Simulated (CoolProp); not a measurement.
A single-stage vapour-compression cycle with R1123: evaporating at 208.15 K (dew point), condensing at 267.15 K (bubble point), superheat 2 K, subcooling 8 K, compressor efficiency 0.7, no pressure losses. Each further row changes one setting.

Model: reference Helmholtz-energy equation of state, Akasaka 2020, in CoolProp.

| case | cooling COP | pressure ratio | discharge temperature (K) | refrigerating effect (kJ/kg) | volumetric capacity (kJ/m³) |
|---|---|---|---|---|---|
| as stated | [?] | 10.9 | 323.4 | 162 | 650 |
| evaporating temperature 213.15 K | [?] | [?] | 316.6 | 164 | 845 |
| condensing temperature 262.15 K | 2.22 | 9.33 | 315.5 | 169 | 678 |
| subcooling 13 K | 2.06 | 10.9 | 323.4 | 169 | 678 |
| superheat 12 K | 1.96 | 10.9 | 335.0 | 169 | [?] |
| compressor efficiency 0.6 | 1.69 | 10.9 | [?] | 162 | 650 |

Problem. Complete the blanks.

Solution. 
- as stated, cooling COP: 1.98
- evaporating temperature 213.15 K, cooling COP: 2.27
- evaporating temperature 213.15 K, pressure ratio: 8.39
- superheat 12 K, volumetric capacity (kJ/m³): 645
- compressor efficiency 0.6, discharge temperature (K): 337.6
